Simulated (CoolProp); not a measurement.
A single-stage vapour-compression cycle with R1234ze(E): evaporating at 312.15 K (dew point), condensing at 336.15 K (bubble point), superheat 5 K, subcooling 8 K, compressor efficiency 0.7, no pressure losses. Each further row changes one setting.

Model: reference Helmholtz-energy equation of state, Thol 2016, in CoolProp.

| case | cooling COP | pressure ratio | discharge temperature (K) | refrigerating effect (kJ/kg) | volumetric capacity (kJ/m³) |
|---|---|---|---|---|---|
| as stated | 8.27 | 1.84 | 343.9 | 137 | 5270 |
| evaporating temperature 317.15 K | 10.9 | 1.61 | 343.4 | 140 | 6180 |
| condensing temperature 331.15 K | 10.8 | 1.63 | 338.5 | 145 | 5560 |
| subcooling 13 K | 8.72 | 1.84 | 343.9 | 145 | 5560 |
| superheat 15 K | 8.38 | 1.84 | 353.7 | 148 | 5370 |
| compressor efficiency 0.6 | 7.09 | 1.84 | 346.3 | 137 | 5270 |
